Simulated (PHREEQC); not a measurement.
Solution A (6.9 mmol/kgw HF, 0.048 mmol/kgw NH4HF2 and 1.5 mmol/kgw H2SiF6) is mixed with solution B (0.00097 mol/kgw H3AsO4, 0.00063 mol/kgw NaOH and 0.0021 mol/kgw CaCl2) at 25 °C; shares are by mass of water, 1 kg in all. O2 is buffered at 0.21 atm. CO2 from the air is kept out. The run lets Fluorite, Portlandite, Chalcedony, Ca3(AsO4)2:4w, Halite precipitate or redissolve, and no other solid.

All values are PHREEQC results (ion-association model, wateq4f.dat), not measurements.

Q: Predict pH, Fluorite (mol) at share of solution B = 0.2, 0.35, 0.7, 0.75, 0.8.

A: 
| share of solution B | pH | Fluorite (mol) |
|---|---|---|
| 0.2 | 2.44 | 0.000360 |
| 0.35 | 2.46 | 0.000637 |
| 0.7 | 2.56 | 0.00122 |
| 0.75 | 2.59 | 0.00120 |
| 0.8 | 2.64 | 0.00107 |

SiF6-2 is the database's only silicon fluoride. The database has no arsenate complexes of Ca.
